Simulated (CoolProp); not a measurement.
The fluid at 293.15 K and 8.89 MPa is throttled through a valve to 2.47 MPa with no heat exchange. The same conditions are run with several fluids, on thermodynamics alone (safety and materials aside).

The numbers come from the reference Helmholtz-energy equation of state of each fluid (cis-2-butene: Lemmon 2005; acetone: Lemmon 2006; R1234yf: Lemmon 2022; R1234ze(E): Thol 2016; 1,2-dichloroethane: Thol 2015) in CoolProp.

```json
[
 {"fluid": "cis-2-butene", "temperature change (K)": "+2.2", "final density (kg/m³)": "622"},
 {"fluid": "acetone", "temperature change (K)": "+2.3", "final density (kg/m³)": "790"},
 {"fluid": "R1234yf", "temperature change (K)": "+0.8", "final density (kg/m³)": "1120"},
 {"fluid": "R1234ze(E)", "temperature change (K)": "+1.1", "final density (kg/m³)": "1190"},
 {"fluid": "1,2-dichloroethane", "temperature change (K)": "+2.7", "final density (kg/m³)": "1250"}
]
```
